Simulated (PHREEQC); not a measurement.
Synthetic water in mg/kgw, 25 °C, pH 3.36, pe 8.7:

```json
[
 {"constituent": "Na", "mg/kgw": "80.7"},
 {"constituent": "K", "mg/kgw": "1.81"},
 {"constituent": "Ca", "mg/kgw": "80.8"},
 {"constituent": "Mg", "mg/kgw": "102"},
 {"constituent": "Cl", "mg/kgw": "71"},
 {"constituent": "S(6) as SO4", "mg/kgw": "749"},
 {"constituent": "Sr", "mg/kgw": "43"},
 {"constituent": "Cu(2)", "mg/kgw": "0.287"},
 {"constituent": "Al", "mg/kgw": "0.847"},
 {"constituent": "Mn(2)", "mg/kgw": "2.25"},
 {"constituent": "N(5) as NO3", "mg/kgw": "2.04"}
]
```

Valence states are taken as typed.

Equilibrium calculation in PHREEQC: ion-association model, wateq4f.dat.

Each row changes one thing in this solution. Precipitation was switched off in this run.

| case | ionic strength (mol/kgw) | SO4-2 (mol/kgw) | Mg+2 (mol/kgw) | Ca+2 (mol/kgw) | MgSO4 (mol/kgw) | CaSO4 (mol/kgw) | SI of Celestite (SrSO4) | SI of Gypsum (CaSO4:2H2O) |
|---|---|---|---|---|---|---|---|---|
| as made | 0.0242 | 0.00565 | 0.00295 | 0.00149 | 0.00124 | 0.000526 | +0.45 | -1.00 |
| all concentrations times 4 at the same typed pH | 0.0818 | 0.0191 | 0.00960 | 0.00498 | 0.00718 | 0.00307 | +1.22 | -0.23 |
| Ca from 80.8 to 40.4 mg/kgw | 0.0229 | (withheld) | 0.00290 | 0.000733 | 0.00129 | 0.000274 | +0.46 | -1.28 |
| temperature from 25 to 50 °C at the same typed pH | 0.0220 | 0.00505 | 0.00250 | (withheld) | 0.00169 | 0.000563 | +0.48 | -1.02 |

### Question
Fill in the missing entries.

### Answer

- Ca from 80.8 to 40.4 mg/kgw, SO4-2 (mol/kgw): 0.00584
- temperature from 25 to 50 °C at the same typed pH, Ca+2 (mol/kgw): 0.00145

Some of these states are supersaturated (in Celestite, for instance). Constants without temperature data keep their 25 °C values here.
